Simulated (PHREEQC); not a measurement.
## Arsenic or selenium liquor: an equilibrium model

A solution holds 0.0035 mol/kgw H3AsO3, 0.0079 mol/kgw NaOH and 0.17 mol/kgw NaCl, at 25 °C. Closed to the air; pH follows from the charge balance.

The numbers come from PHREEQC with the ion-association model, wateq4f.dat.

No solid was allowed to form.

### Question
Predict the pH, activity of water.

### Answer
pH 11.50; activity of water 0.994.
